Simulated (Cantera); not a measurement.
A perfectly stirred reactor is fed with C2H4 : O2 : N2 = 1 : 3.53 : 13.3 (molar parts), at 1.01 bar; it is adiabatic with a 400 K inlet, and is followed from long to short residence time, starting on the burning branch (τ in s: 0.18, 0.071, 0.028, 0.011, 0.0043, 0.0017, 0.00066, 0.00026, 0.0001, 4e-05, 1.6e-05, 6.1e-06).

Detailed kinetics in Cantera: GRI-Mech 3.0 (53 species, 325 reactions). GRI-Mech 3.0 was tuned for natural gas; its chemistry of ethylene as a main component is partial and can be far from experiment.

**Question.** What does this change do: pressure from 1.01 bar to 5.00 bar?

**Answer.** 
```csv
quantity,before,after
"blow-out, bracketed by the residence times tried","burning at 40.0 µs, out at 16.0 µs","burning at 16.0 µs, out at 6.10 µs"
x(C2H4) at τ = 0.180 s,6.35e-7,2.08e-7
x(O2) at τ = 0.180 s,0.0305,0.0286
x(C2H6) at τ = 0.180 s,<1e-12,<1e-12
x(O) at τ = 0.180 s,0.000874,0.000419
x(CO) at τ = 0.180 s,0.00702,0.00376
x(C2H4) at τ = 0.660 ms,5.09e-5,2.73e-5
x(O2) at τ = 0.660 ms,0.0425,0.0346
x(C2H6) at τ = 0.660 ms,1.10e-10,5.91e-11
x(O) at τ = 0.660 ms,0.00601,0.00146
x(CO) at τ = 0.660 ms,0.0280,0.0121
```
